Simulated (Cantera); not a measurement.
**Equilibrium for carbothermic reduction: SiO2 + CH4 + N2 + C**

Feed: 1 mol SiO2, 0.49 mol CH4, 0.49 mol N2, 1.5 mol C, held at 0.100 bar.

Cantera equilibrium calculation (NASA polynomials, part measured and part estimated; ideal gas, pure solids and liquids). Candidate condensed phases: C, C6H6, C7H8, C8H18, H2O, Si, SiC, SiO2, Si2N2O, Si3N4; 151 gas species. N2 is the only nitrogen source here; it is nearly inert below about 1500 K, so the nitride shown seldom forms there in practice. Mutual solubility and eutectic melting of coexisting phases are not modelled. The tables' values for SiN are old estimates; treat these amounts as uncertain. The tables hold silica as quartz up to 1696 K and as liquid above; real silica turns to tridymite and cristobalite and melts near 1996 K. Gases not in the tables: Si2H6 and higher silanes. Rates play no part.

```
T (K)   x CO   x H2    x SiO    x N2       x H      x Si  n C(graphite)  n SiO2(β-quartz)  n Si2N2O(s)  n SiC(s)
-----  -----  -----  -------  ------  --------  --------  -------------  ----------------  -----------  --------
1450   0.496  0.446  3.10e-5  0.0577   2.00e-5  7.25e-12          0.900             0.273        0.363         0
1600   0.602  0.383  0.00175  0.0137  0.000106   1.02e-8          0.362                 0        0.455    0.0862
1750   0.575  0.342   0.0177  0.0651  0.000430   7.24e-7              0                 0        0.303     0.343
1900   0.430  0.281    0.146   0.141   0.00133   3.19e-5              0                 0            0     0.494
2050   0.430  0.280    0.145   0.141   0.00379  0.000289              0                 0            0     0.493
2200   0.428  0.275    0.144   0.140   0.00934   0.00193              0                 0            0     0.488
2350   0.426  0.265    0.138   0.137    0.0203   0.00988              0                 0            0     0.465
2500   0.424  0.241    0.114   0.129    0.0390    0.0386              0                 0            0     0.370
```
x: gas mole fraction; n: condensed amount in mol.

At 1450 K the condensed part is C(graphite) + SiO2(β-quartz) + Si2N2O(s). At 1600 K the condensed part is C(graphite) + SiC(s) + Si2N2O(s). At 1750 K the condensed part is SiC(s) + Si2N2O(s). From 1900 K to 2500 K the condensed part is SiC(s). The main Si-bearing gas is SiO throughout. The share of Si in condensed phases is highest at 1450 K (100.0 %) and lowest at 2500 K (37.0 %).
